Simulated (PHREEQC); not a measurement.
0.026 g of hydrous ferric oxide (600 m²/g; 0.2 weak and 0.005 strong sites per Fe, Dzombak-Morel constants, diffuse double layer) in 1 kg of water with 0.001 mol/kgw of an inert sodium salt and 4.9e-07 mol CuCl2 and 1.1e-05 mol NaH2PO4, at 25 °C; the pH is set by adding NaOH or the inert anion's acid. O2 is buffered at 0.21 atm. The system is closed to CO2. Precipitation was switched off in this run.

Base run: PHREEQC, ion-association model, wateq4f.dat. Each further column changes one thing. The table gives Cu sorbed (%).

| pH | base | no electrostatic term (-no_edl) | background salt from 0.001 to 0.0001 mol/kgw | oxide from 0.026 to 0.13 g/kgw |
|---|---|---|---|---|
| 3 | 0.0 | 0.0 | 0.0 | 0.0 |
| 4 | 0.3 | 0.6 | 0.3 | ? |
| 5 | 19.0 | ? | 18.6 | 41.2 |
| 6 | 94.2 | ? | ? | 98.1 |
| 7 | 99.8 | 99.9 | 99.8 | 99.9 |
| 8 | 99.9 | 99.7 | 99.9 | 100.0 |
| 9 | 99.7 | ? | 99.7 | 99.9 |

**Question.** Fill in the missing entries.

**Answer.** 
- 4, oxide from 0.026 to 0.13 g/kgw: 1.1
- 5, no electrostatic term (-no_edl): 35.2
- 6, no electrostatic term (-no_edl): 97.7
- 6, background salt from 0.001 to 0.0001 mol/kgw: 94.4
- 9, no electrostatic term (-no_edl): 95.8

H3PO4, which wateq4f.dat lacks, is added to it with the constant of phreeqc.dat. The database has no phosphate complexes of Cu. The database's constant for dissolved Cu(OH)2 is higher than later reviews accept. The oxide is taken as insoluble; below pH 4 it would dissolve.
